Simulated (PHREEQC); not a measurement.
PHREEQC input (Pitzer model, pitzer.dat):

```
SOLUTION 1
  temp 20
  units mol/kgw
  pH 7 charge
  Cl 0.74
  Na 0.888
  B 0.296
END
```

Output (species under 1e-08 mol/kgw left out):

```
Initial solution 1.

-----------------------------Solution composition------------------------------

	Elements           Molality       Moles

	B                 2.960e-01   2.960e-01
	Cl                7.400e-01   7.400e-01
	Na                8.880e-01   8.880e-01

----------------------------Description of solution----------------------------

                                       pH  =   9.002      Charge balance
                                       pe  =   4.000
    Specific Conductance (µS/cm,  20°C)  = 57791
                        Density (g/cm³)  =   1.04593
                               Volume (L)  =   1.01740
                        Activity of water  =   0.971
                 Ionic strength (mol/kgw)  =   9.136e-01
                       Mass of water (kg)  =   1.000e+00
                 Total alkalinity (eq/kg)  =   1.480e-01
                       Temperature (°C)  =  20.00
                  Electrical balance (eq)  =   2.845e-12
 Percent error, 100*(Cat-|An|)/(Cat+|An|)  =   0.00
                               Iterations  =  19
                         Gamma iterations  =   4
                      Osmotic coefficient  =   0.89425
                         Density of water  =   0.99820
                                  Total H  = 1.116772e+02
                                  Total O  = 5.635662e+01

----------------------------Distribution of species----------------------------

                                                    MacInnes  MacInnes
                                MacInnes       Log       Log       Log    mole V
   Species          Molality    Activity  Molality  Activity     Gamma  cm³/mol

   OH-             1.184e-05   6.680e-06    -4.927    -5.175    -0.248     -2.50
   H2O             5.551e+01   9.713e-01     1.744    -0.013     0.000     18.05
B             2.960e-01
   B(OH)4-         7.759e-02   3.142e-02    -1.110    -1.503    -0.393     (0)
   B(OH)3          5.842e-02   5.584e-02    -1.233    -1.253    -0.020     38.83
   B4O5(OH)4-2     2.561e-02   7.865e-04    -1.592    -3.104    -1.513     (0)
   B3O3(OH)4-      1.919e-02   5.497e-03    -1.717    -2.260    -0.543     (0)
Cl            7.400e-01
   Cl-             7.400e-01   4.499e-01    -0.131    -0.347    -0.216     18.72
Na            8.880e-01
   Na+             8.880e-01   5.867e-01    -0.052    -0.232    -0.180     -0.59

------------------------------Saturation indices-------------------------------

  Phase               SI** log IAP   log K(293 K,   1 atm)

  Borax             0.00     12.47   12.46  Na2(B4O5(OH)4):8H2O
  Boric_acid,s     -1.22     -1.25   -0.03  B(OH)3
  H2O(g)           -1.65     -0.01    1.63  H2O
  Halite           -2.15     -0.58    1.57  NaCl
  NaB5O8:5H2O      -3.36      2.53    5.89  NaB5O8:5H2O
  NaBO2:4H2O       -2.09      7.48    9.57  NaBO2:4H2O

**For a gas, SI = log10(fugacity). Fugacity = pressure * phi / 1 atm.
  For ideal gases, phi = 1.
```

Precipitation was switched off in this run. Species that the database lacks are ignored. Rows of some solids may be left out of the saturation table. The pe isn't typed and stays at its default of 4, so the indices of metals, sulfur and redox gases mean little. The printed conductance leaves out ions that have no diffusion coefficient in the database.
